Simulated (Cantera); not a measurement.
An adiabatic, constant-volume homogeneous reactor starts with CO : H₂ : CH₄ : O₂ : N₂ = 1 : 0.21 : 0.06 : 0.382 : 1.43 (molar parts), equivalence ratio 1.9, at 1000 K and 1.01 bar. Integrator tolerance rtol = 1e-08.

Computed with Cantera and GRI-Mech 3.0 (53 species, 325 reactions).

Problem. What does this change do: initial temperature 1000 to 1248 K?

Solution. 
| quantity | before | after |
|---|---|---|
| time of steepest temperature rise | 1.38 ms | 0.106 ms |
| temperature at 4.00 s | 2811 K | 2881 K |
| equilibrium temperature | 2811 K | 2881 K |
| x(CO) at 4.00 s | 0.232 (gas-phase equilibrium 0.232) | 0.238 (gas-phase equilibrium 0.238) |
| x(H₂) at 4.00 s | 0.0208 (gas-phase equilibrium 0.0208) | 0.0212 (gas-phase equilibrium 0.0212) |
| x(CH₄) at 4.00 s | <1e-12 (gas-phase equilibrium <1e-12) | <1e-12 (gas-phase equilibrium <1e-12) |
| x(CH₂CO) at 4.00 s | <1e-12 (gas-phase equilibrium <1e-12) | <1e-12 (gas-phase equilibrium <1e-12) |
| x(H₂O₂) at 4.00 s | 1.05e-7 (gas-phase equilibrium 1.05e-7) | 1.34e-7 (gas-phase equilibrium 1.34e-7) |

Problem. What does this change do: O2 0.382 to 0.14 parts?

Solution. 
```json
[
 {"quantity": "time of steepest temperature rise", "before": "1.38 ms", "after": "7.83 ms"},
 {"quantity": "temperature at 4.00 s", "before": "2811 K", "after": "1775 K"},
 {"quantity": "equilibrium temperature", "before": "2811 K", "after": "1775 K"},
 {"quantity": "x(CO) at 4.00 s", "before": "0.232 (gas-phase equilibrium 0.232)", "after": "0.335 (gas-phase equilibrium 0.335)"},
 {"quantity": "x(H₂) at 4.00 s", "before": "0.0208 (gas-phase equilibrium 0.0208)", "after": "0.0802 (gas-phase equilibrium 0.0802)"},
 {"quantity": "x(CH₄) at 4.00 s", "before": "<1e-12 (gas-phase equilibrium <1e-12)", "after": "4.65e-9 (gas-phase equilibrium 3.98e-9)"},
 {"quantity": "x(CH₂CO) at 4.00 s", "before": "<1e-12 (gas-phase equilibrium <1e-12)", "after": "2.37e-12 (gas-phase equilibrium 2.01e-12)"},
 {"quantity": "x(H₂O₂) at 4.00 s", "before": "1.05e-7 (gas-phase equilibrium 1.05e-7)", "after": "<1e-12 (gas-phase equilibrium <1e-12)"}
]
```

Problem. What does this change do: pressure from 1.01 bar to 0.490 bar?

Solution. 
```csv
quantity,before,after
time of steepest temperature rise,1.38 ms,1.63 ms
temperature at 4.00 s,2811 K,2761 K
equilibrium temperature,2811 K,2761 K
x(CO) at 4.00 s,0.232 (gas-phase equilibrium 0.232),0.234 (gas-phase equilibrium 0.234)
x(H₂) at 4.00 s,0.0208 (gas-phase equilibrium 0.0208),0.0211 (gas-phase equilibrium 0.0211)
x(CH₄) at 4.00 s,<1e-12 (gas-phase equilibrium <1e-12),<1e-12 (gas-phase equilibrium <1e-12)
x(CH₂CO) at 4.00 s,<1e-12 (gas-phase equilibrium <1e-12),<1e-12 (gas-phase equilibrium <1e-12)
x(H₂O₂) at 4.00 s,1.05e-7 (gas-phase equilibrium 1.05e-7),7.37e-8 (gas-phase equilibrium 7.37e-8)
```
